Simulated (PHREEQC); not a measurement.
PHREEQC input (ion-association model, wateq4f.dat):

```
SOLUTION 1
  temp 25
  units mol/kgw
  pH 7 charge
  Cl 0.033
  Na 0.033
END
SELECTED_OUTPUT 1
  -reset false
  -pH true
  -pe true
  -ionic_strength true
  -water true
  -totals Cl Cu Na Cu(1) Cu(2)
  -molalities H+ Cl- Cu+2 Na+ O2 OH- CuCl2- CuCl3-2 Cu+ CuCl+
    CuCl2 CuCl3- CuCl4-2 CuOH+ Cu(OH)2 Cu(OH)3- Cu(OH)4-2 Cu2(OH)2+2
  -equilibrium_phases Tenorite Cu(OH)2 Atacamite Halite
PRINT
  -reset false
USE solution 1
REACTION 1
  NaOH 1
  0 0.00208 0.00417 0.00625 0.00833 0.0104 0.0125 0.0146 0.0167 0.0187 0.0208 0.0229 0.025 moles
EQUILIBRIUM_PHASES 1
  Tenorite 0 0.2
  Cu(OH)2 0 0
  Atacamite 0 0
  Halite 0 0
  O2(g) -0.68 10
END
```

Selected output (columns that matter, 13 of 13 rows; NaOH added (mol) added in front):

```
NaOH added (mol)	pH	mu	Cu	Na	m_H+	m_Cu+2	m_Na+	m_OH-	m_Cu(OH)2	m_Cu(OH)3-	m_Cu(OH)4-2
0	7.413	0.033	1.0054e-06	0.033	4.4392e-08	1.168e-07	0.033	3.0874e-07	8.634e-07	1.6045e-12	1.3738e-17
0.00208	11.239	0.03508	8.7436e-07	0.03508	6.637e-12	2.6338e-15	0.03508	0.00208	8.6292e-07	1.0803e-08	6.278e-10
0.00417	11.54	0.03717	8.8663e-07	0.03717	3.3335e-12	6.7007e-16	0.03717	0.00417	8.6245e-07	2.1646e-08	2.5398e-09
0.00625	11.714	0.03925	9.0014e-07	0.03925	2.2389e-12	3.047e-16	0.03925	0.00625	8.6197e-07	3.2423e-08	5.7406e-09
0.00833	11.837	0.04133	9.1494e-07	0.04133	1.6905e-12	1.7508e-16	0.04133	0.0083299	8.615e-07	4.3188e-08	1.0257e-08
0.0104	11.931	0.0434	9.3099e-07	0.0434	1.3623e-12	1.1454e-16	0.0434	0.0104	8.6103e-07	5.3888e-08	1.6077e-08
0.0125	12.01	0.0455	9.4863e-07	0.0455	1.1402e-12	8.0826e-17	0.0455	0.0125	8.6055e-07	6.4729e-08	2.335e-08
0.0146	12.076	0.0476	9.6765e-07	0.0476	9.8179e-13	6.0355e-17	0.0476	0.0146	8.6007e-07	7.5557e-08	3.2017e-08
0.0167	12.133	0.0497	9.8806e-07	0.0497	8.631e-13	4.6964e-17	0.0497	0.0167	8.5959e-07	8.6372e-08	4.2094e-08
0.0187	12.18	0.0517	1.0088e-06	0.0517	7.7473e-13	3.8079e-17	0.0517	0.0187	8.5914e-07	9.6659e-08	5.3015e-08
0.0208	12.225	0.0538	1.032e-06	0.0538	7.0014e-13	3.1301e-17	0.0538	0.0208	8.5866e-07	1.0745e-07	6.5883e-08
0.0229	12.265	0.0559	1.0566e-06	0.0559	6.3914e-13	2.6248e-17	0.0559	0.0229	8.5819e-07	1.1822e-07	8.0198e-08
0.025	12.302	0.058	1.0827e-06	0.058	5.8833e-13	2.2376e-17	0.058	0.025	8.5771e-07	1.2898e-07	9.5972e-08
```

The database's constant for dissolved Cu(OH)2 is higher than later reviews accept.
